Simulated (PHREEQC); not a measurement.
PHREEQC input (ion-association model, phreeqc.dat):

```
SOLUTION 1
  temp 25
  units mol/kgw
  pH 7 charge
  N(-3) 0.001
  S(6) 0.00064
  K 0.00128
  C(4) 3.6e-06
END
```

Output:

```
Initial solution 1.

-----------------------------Solution composition------------------------------

	Elements           Molality       Moles

	C(4)              3.600e-06   3.600e-06
	K                 1.280e-03   1.280e-03
	N(-3)             1.000e-03   1.000e-03
	S(6)              6.400e-04   6.400e-04

----------------------------Description of solution----------------------------

                                       pH  =  10.082      Charge balance
                                       pe  =   4.000
    Specific Conductance (µS/cm,  25°C)  = 220
                        Density (g/cm³)  =   0.99713
                               Volume (L)  =   1.00301
                        Activity of water  =   1.000
                 Ionic strength (mol/kgw)  =   2.044e-03
                       Mass of water (kg)  =   1.000e+00
                 Total alkalinity (eq/kg)  =   1.000e-03
                       Total CO2 (mol/kg)  =   3.600e-06
                       Temperature (°C)  =  25.00
                  Electrical balance (eq)  =   8.071e-14
 Percent error, 100*(Cat-|An|)/(Cat+|An|)  =   0.00
                               Iterations  =   7
                                  Total H  = 1.110157e+02
                                  Total O  = 5.550892e+01

----------------------------Distribution of species----------------------------

                                               Log       Log       Log    mole V
   Species          Molality    Activity  Molality  Activity     Gamma  cm³/mol

   OH-             1.285e-04   1.222e-04    -3.891    -3.913    -0.022     -4.09
   H+              8.681e-11   8.284e-11   -10.061   -10.082    -0.020      0.00
   H2O             5.551e+01   9.999e-01     1.744    -0.000     0.000     18.07
C(4)          3.600e-06
   HCO3-           2.174e-06   2.069e-06    -5.663    -5.684    -0.021     24.70
   CO3-2           1.426e-06   1.171e-06    -5.846    -5.931    -0.085     -5.22
   CO2             3.853e-10   3.855e-10    -9.414    -9.414     0.000     34.43
   (CO2)2          2.726e-21   2.727e-21   -20.565   -20.564     0.000     68.87
H(0)          9.712e-32
   H2              4.856e-32   4.858e-32   -31.314   -31.314     0.000     28.61
K             1.280e-03
   K+              1.275e-03   1.213e-03    -2.894    -2.916    -0.022      9.02
   KSO4-           4.659e-06   4.435e-06    -5.332    -5.353    -0.021     34.12
N(-3)         1.000e-03
   NH3             8.665e-04   8.669e-04    -3.062    -3.062     0.000     24.42
   NH4+            1.326e-04   1.260e-04    -3.877    -3.900    -0.022     17.98
   NH4SO4-         8.885e-07   8.451e-07    -6.051    -6.073    -0.022     37.63
O(0)          3.530e-30
   O2              1.765e-30   1.766e-30   -29.753   -29.753     0.000     30.40
S(6)          6.400e-04
   SO4-2           6.345e-04   5.205e-04    -3.198    -3.284    -0.086     14.56
   KSO4-           4.659e-06   4.435e-06    -5.332    -5.353    -0.021     34.12
   NH4SO4-         8.885e-07   8.451e-07    -6.051    -6.073    -0.022     37.63
   HSO4-           4.408e-12   4.193e-12   -11.356   -11.378    -0.022     40.29

------------------------------Saturation indices-------------------------------

  Phase               SI** log IAP   log K(298 K,   1 atm)

  CO2(g)           -7.95     -9.41   -1.47  CO2
  H2(g)           -28.21    -31.31   -3.10  H2
  H2O(g)           -1.50     -0.00    1.50  H2O
  NH3(g)           -4.86     -3.06    1.80  NH3
  O2(g)           -26.86    -29.75   -2.89  O2

**For a gas, SI = log10(fugacity). Fugacity = pressure * phi / 1 atm.
  For ideal gases, phi = 1.
```

Precipitation was switched off in this run. Rows of some solids may be left out of the saturation table. The pe isn't typed and stays at its default of 4, so the indices of metals, sulfur and redox gases mean little.
